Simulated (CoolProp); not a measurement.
A simple Rankine cycle with isopentane: condensing at 333.15 K, boiler at 2.28 MPa, turbine inlet 440.3 K, turbine efficiency 0.85, pump efficiency 0.6, no recuperator. Each further row changes one setting.

Computed with CoolProp (reference Helmholtz-energy equation of state, Lemmon 2006). It is a short technical equation, of lower accuracy than the large ones.

```json
[
 {"case": "as stated", "thermal efficiency (%)": "13.5", "net work (kJ/kg)": "63.8", "heat in (kJ/kg)": "474", "turbine exit temperature (K)": "380.2", "volume ratio over the turbine": "11.0"},
 {"case": "turbine inlet 460.3 K", "thermal efficiency (%)": "13.3", "net work (kJ/kg)": "71.1", "heat in (kJ/kg)": "535", "turbine exit temperature (K)": "405.2", "volume ratio over the turbine": "9.93"},
 {"case": "condensing temperature 325.15 K", "thermal efficiency (%)": "14.5", "net work (kJ/kg)": "71.5", "heat in (kJ/kg)": "494", "turbine exit temperature (K)": "375.7", "volume ratio over the turbine": "13.7"},
 {"case": "boiler pressure 1.6 MPa", "thermal efficiency (%)": "11.8", "net work (kJ/kg)": "59.6", "heat in (kJ/kg)": "505", "turbine exit temperature (K)": "396.8", "volume ratio over the turbine": "6.51"},
 {"case": "turbine efficiency 0.75", "thermal efficiency (%)": "11.7", "net work (kJ/kg)": "55.6", "heat in (kJ/kg)": "474", "turbine exit temperature (K)": "384.2", "volume ratio over the turbine": "11.1"}
]
```
